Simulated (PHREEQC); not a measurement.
Part of a PHREEQC output (ion-association model, phreeqc.dat) (species under 1e-09 mol/kgw left out):

```
Initial solution 1.

-----------------------------Solution composition------------------------------

	Elements           Molality       Moles

	C(4)              1.700e-01   1.700e-01
	K                 3.400e-01   3.400e-01
	Li                1.900e-02   1.900e-02
	Si                6.700e-07   6.700e-07

----------------------------Description of solution----------------------------

                                       pH  =  12.097      Charge balance
                                       pe  =   4.000
    Specific Conductance (µS/cm,  25°C)  = 33039
                        Density (g/cm³)  =   1.01810
                               Volume (L)  =   1.00577
                        Activity of water  =   0.991
                 Ionic strength (mol/kgw)  =   5.281e-01
                       Mass of water (kg)  =   1.000e+00
                 Total alkalinity (eq/kg)  =   3.590e-01
                       Total CO2 (mol/kg)  =   1.700e-01
                       Temperature (°C)  =  25.00
                  Electrical balance (eq)  =  -3.646e-15
 Percent error, 100*(Cat-|An|)/(Cat+|An|)  =  -0.00
                               Iterations  =   9
                                  Total H  = 1.110333e+02
                                  Total O  = 5.603616e+01

----------------------------Distribution of species----------------------------

                                               Log       Log       Log    mole V
   Species          Molality    Activity  Molality  Activity     Gamma  cm³/mol

   OH-             1.994e-02   1.253e-02    -1.700    -1.902    -0.202     -2.88
   H2O             5.551e+01   9.907e-01     1.744    -0.004     0.000     18.07
C(4)          1.700e-01
   CO3-2           1.691e-01   3.805e-02    -0.772    -1.420    -0.648     -2.40
   HCO3-           9.429e-04   6.495e-04    -3.026    -3.187    -0.162     26.55
   CO2             1.045e-09   1.180e-09    -8.981    -8.928     0.053     34.43
K             3.400e-01
   K+              3.400e-01   2.175e-01    -0.469    -0.663    -0.194      9.58
Li            1.900e-02
   Li+             1.900e-02   1.338e-02    -1.721    -1.874    -0.152     -0.79
Si            6.700e-07
   H3SiO4-         5.372e-07   3.472e-07    -6.270    -6.459    -0.190     28.63
   H2SiO4-2        1.311e-07   2.951e-08    -6.882    -7.530    -0.648     (0)
   H4SiO4          1.669e-09   1.885e-09    -8.778    -8.725     0.053     52.08

------------------------------Saturation indices-------------------------------

  Phase               SI** log IAP   log K(298 K,   1 atm)

  Chalcedony       -5.17     -8.72   -3.55  SiO2
  CO2(g)           -7.46     -8.93   -1.47  CO2
  H2(g)           -32.24    -35.34   -3.10  H2
  H2O(g)           -1.51     -0.00    1.50  H2O
  O2(g)           -18.81    -21.70   -2.89  O2
  Quartz           -4.74     -8.72   -3.98  SiO2
  SiO2(a)          -6.00     -8.72   -2.71  SiO2

**For a gas, SI = log10(fugacity). Fugacity = pressure * phi / 1 atm.
  For ideal gases, phi = 1.
```

Task: What share of the Si does its main species hold, and what mean charge does dissolved Si carry?

Result: H3SiO4- holds 80 % of the Si; over all its species the charge per Si is -1.19.

This is a speciation only: nothing precipitates in the calculation. Rows of some solids may be left out of the saturation table. The pe isn't typed and stays at its default of 4, so the indices of metals, sulfur and redox gases mean little.
